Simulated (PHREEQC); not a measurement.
Predominance of Ag at 10 °C: total Ag 0.004 mol/kgw, in an inert sodium salt; pH is set by adding NaOH or an inert acid, and the ionic strength runs from 0.12 to 0.24 mol/kgw over the map. No CO2 enters from the air. The second axis is pe, inside the stability field of water, with full redox equilibrium. The run lets Ag2O, AgMetal precipitate or redissolve, and no other solid.  Each point names the form that holds most of the Ag.

Model: ion-association model, wateq4f.dat, run in PHREEQC.

Q: Which form predominates at each of these points? (1) pH 1, pe 14 (Eh 0.79 V); (2) pH 12, pe -1 (Eh -0.06 V); (3) pH 2, pe 17 (Eh 0.96 V); (4) pH 4, pe -1 (Eh -0.06 V).

A: (1) Ag+; (2) AgMetal (solid); (3) Ag+; (4) AgMetal (solid).

Phases and species missing from the database can't appear, and slow reactions may keep a real system off this map. At this temperature some constants are extrapolated from 25 °C, and those without enthalpy data are left unchanged.
